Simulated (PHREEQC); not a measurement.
Synthetic water in mg/L, 70 °C, pH 7.92, pe 10.1: Na 57.2; K 11; Ca 56.8; Mg 35; Cl 69.1; S(6) as SO4 149; Alkalinity as HCO3 216; Ni 0.198; Cu(2) 0.637; Li 0.284; B 0.0425; Br 0.633; Cd 0.832.

Na is adjusted to close the charge balance.
Valence states are taken as typed.

Computed with PHREEQC (ion-association model, wateq4f.dat).

Problem. Give the saturation index SI = log(IAP/K) of Nahcolite (NaHCO3), Tenorite (CuO), before anything precipitates. Which could form?

Solution. Nahcolite -5.01; Tenorite +2.29. Supersaturated: Tenorite. (pH 7.92.)

Away from 25 °C the constants follow the database's enthalpies or fits; those with neither stay at their 25 °C values. The database's constant for dissolved Cu(OH)2 is higher than later reviews accept. The database's nickel carbonate constants are estimates that later reviews lower a good deal.
